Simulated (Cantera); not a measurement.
Cantera run:

```python
import numpy as np
import cantera as ct

gas_names = """
    O NO2 N2
""".split()
cond_names = """
    ZrN(s) ZrN(L) Zr(a) Zr(b) Zr(L) ZrO2(a) ZrO2(b) ZrO2(L)
""".split()


def load(file, names, dense=False):
    # The tables refer to 1 bar. Condensed volumes are neglected.
    table = {s.name: s for s in ct.Species.list_from_file(file)}
    out = []
    for n in names:
        d = dict(table[n].input_data)
        d["thermo"] = dict(d["thermo"], **{"reference-pressure": 1e5})
        if dense:
            d["equation-of-state"] = {"model": "constant-volume", "density": "1e6 g/cm^3"}
        out.append(ct.Species.from_dict(d))
    return out


species = {s.name: s for s in load("nasa_gas.yaml", gas_names) + load("nasa_condensed.yaml", cond_names)}
# Each term lists the table entries of one substance; the one whose range holds T is used.
reactions = {
    '2 O(g) + ZrN = NO2(g) + Zr':
        [(-2, ['O']), (-1, ['ZrN(s)', 'ZrN(L)']), (1, ['NO2']), (1, ['Zr(a)', 'Zr(b)', 'Zr(L)'])],
    'ZrO2 + N2(g) = ZrN + NO2(g)':
        [(-1, ['ZrO2(a)', 'ZrO2(b)', 'ZrO2(L)']), (-1, ['N2']), (1, ['ZrN(s)', 'ZrN(L)']), (1, ['NO2'])],
}


def pick(names, T):
    return next(species[n] for n in names if species[n].thermo.min_temp <= T <= species[n].thermo.max_temp)


results = []
for label, terms in reactions.items():
    print(label)
    print("     T/K   dH/kJ  dS/(J/K)   dG/kJ   log10 K")
    for T in [548, 623, 698, 773, 848, 923, 998, 1073, 1148]:
        used = [(nu, pick(names, T)) for nu, names in terms]
        dH = sum(nu * s.thermo.h(T) for nu, s in used) / 1e6
        dS = sum(nu * s.thermo.s(T) for nu, s in used) / 1e3
        dG = dH - T * dS / 1e3
        logK = -dG * 1e6 / (ct.gas_constant * T * np.log(10))
        results.append((label, T, dH, dS, dG, logK, [s.name for _, s in used]))
        print(f"{T:8g} {dH:8.1f} {dS:8.1f} {dG:8.1f} {logK:8.2f}")
```

Result:

```
2 O(g) + ZrN = NO2(g) + Zr
     T/K   dH/kJ  dS/(J/K)   dG/kJ   log10 K
     548   -104.0    -94.6    -52.2     4.98
     623   -105.4    -96.9    -45.0     3.77
     698   -106.6    -98.7    -37.7     2.82
     773   -107.7   -100.2    -30.2     2.04
     848   -108.7   -101.5    -22.6     1.39
     923   -109.6   -102.5    -15.0     0.85
     998   -110.4   -103.3     -7.3     0.38
    1073   -111.2   -104.1      0.5    -0.02
    1148   -107.9   -101.2      8.3    -0.38
ZrO2 + N2(g) = ZrN + NO2(g)
     T/K   dH/kJ  dS/(J/K)   dG/kJ   log10 K
     548    764.5     32.5    746.7   -71.18
     623    764.1     31.8    744.3   -62.41
     698    763.8     31.3    742.0   -55.52
     773    763.5     30.9    739.6   -49.98
     848    763.3     30.6    737.3   -45.42
     923    763.0     30.3    735.0   -41.60
     998    762.8     30.1    732.8   -38.35
    1073    762.6     29.9    730.5   -35.56
    1148    762.4     29.7    728.3   -33.14
```

Cantera with NASA thermochemical tables; ideal gases at 1 bar, condensed phases pure. ZrN: taken at fixed stoichiometry. Condensed species are held in their standard states even where they would react or evaporate.
